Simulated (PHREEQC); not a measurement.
Part of a PHREEQC output (ion-association model, phreeqc.dat) (species under 1e-09 mol/kgw left out):

```
Initial solution 1.

-----------------------------Solution composition------------------------------

	Elements           Molality       Moles

	C(4)              2.300e-02   2.300e-02
	K                 4.600e-02   4.600e-02

----------------------------Description of solution----------------------------

                                       pH  =  10.842      Charge balance
                                       pe  =   4.000
    Specific Conductance (µS/cm,  40°C)  = 7569
                        Density (g/cm³)  =   0.99500
                               Volume (L)  =   1.00827
                        Activity of water  =   0.999
                 Ionic strength (mol/kgw)  =   6.642e-02
                       Mass of water (kg)  =   1.000e+00
                 Total alkalinity (eq/kg)  =   4.600e-02
                       Total CO2 (mol/kg)  =   2.300e-02
                       Temperature (°C)  =  40.00
                  Electrical balance (eq)  =  -1.425e-10
 Percent error, 100*(Cat-|An|)/(Cat+|An|)  =  -0.00
                               Iterations  =   8
                                  Total H  = 1.110176e+02
                                  Total O  = 5.557780e+01

----------------------------Distribution of species----------------------------

                                               Log       Log       Log    mole V
   Species          Molality    Activity  Molality  Activity     Gamma  cm³/mol

   OH-             2.583e-03   2.033e-03    -2.588    -2.692    -0.104     -3.47
   H2O             5.551e+01   9.988e-01     1.744    -0.001     0.000     18.16
C(4)          2.300e-02
   CO3-2           2.042e-02   8.711e-03    -1.690    -2.060    -0.370     -3.92
   HCO3-           2.583e-03   2.088e-03    -2.588    -2.680    -0.092     25.83
   CO2             5.873e-08   5.963e-08    -7.231    -7.225     0.007     35.16
K             4.600e-02
   K+              4.600e-02   3.629e-02    -1.337    -1.440    -0.103      9.60

------------------------------Saturation indices-------------------------------

  Phase               SI** log IAP   log K(313 K,   1 atm)

  CO2(g)           -5.60     -7.22   -1.63  CO2
  H2(g)           -29.77    -32.90   -3.13  H2
  H2O(g)           -1.14     -0.00    1.14  H2O
  O2(g)           -19.00    -21.98   -2.98  O2

**For a gas, SI = log10(fugacity). Fugacity = pressure * phi / 1 atm.
  For ideal gases, phi = 1.
```

Q: What share of the C does its main species hold, and what mean charge does dissolved C carry?

A: CO3-2 holds 89 % of the C; over all its species the charge per C is -1.89.

No solid was allowed to form. At this temperature some constants are extrapolated from 25 °C, and those without enthalpy data are left unchanged. Rows of some solids may be left out of the saturation table. The pe isn't typed and stays at its default of 4, so the indices of metals, sulfur and redox gases mean little. Solids whose constants lack an enthalpy keep their 25 °C log K in the table.
